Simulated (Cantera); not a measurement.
A perfectly stirred reactor is fed with C2H6 : O2 : N2 = 1 : 3.54 : 13.3 (molar parts), equivalence ratio 0.99, at 900 Torr; it is adiabatic with a 325 K inlet, and is followed from long to short residence time, starting on the burning branch (τ in s: 0.34, 0.14, 0.057, 0.023, 0.0094, 0.0038, 0.0016, 0.00064, 0.00026, 0.00011, 4.3e-05, 1.8e-05, 7.2e-06).

Cantera simulation using GRI-Mech 3.0 (53 species, 325 reactions); the numbers are that mechanism's predictions, not measurements.

**Question.** What does this change do: pressure from 900 Torr to 1200 Torr?

**Answer.** 
```tsv
quantity	before	after
blow-out, bracketed by the residence times tried	burning at 0.110 ms, out at 43.0 µs	burning at 0.110 ms, out at 43.0 µs
x(C2H6) at τ = 0.340 s	5.57e-8	4.48e-8
x(O2) at τ = 0.340 s	0.00737	0.00688
x(C2H4) at τ = 0.340 s	1.36e-7	1.12e-7
x(O) at τ = 0.340 s	0.000358	0.000306
x(CH3) at τ = 0.340 s	4.10e-7	3.45e-7
x(C2H6) at τ = 1.60 ms	8.69e-6	7.21e-6
x(O2) at τ = 1.60 ms	0.0174	0.0158
x(C2H4) at τ = 1.60 ms	9.95e-6	9.86e-6
x(O) at τ = 1.60 ms	0.00224	0.00176
x(CH3) at τ = 1.60 ms	1.81e-5	1.59e-5
```
